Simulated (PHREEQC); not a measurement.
Make-up at 25 °C: 0.0057 mol NH4HF2, 0.001 mol (NH4)2SiF6 and 0.0057 mol H2SO4 per kg of water. Closed to the air; pH follows from the charge balance.

Model: ion-association model, phreeqc.dat, run in PHREEQC.

Task: Give the saturation index SI = log(IAP/K) of Quartz (SiO2), Chalcedony (SiO2), SiO2(a) (SiO2), before anything precipitates. Which could form?

Result: Quartz -2.91; Chalcedony -3.34; SiO2(a) -4.18. All of them are undersaturated. (pH 2.29.)

SiF6-2 is the database's only silicon fluoride.

A positive SI says that a solid can form, not how fast.
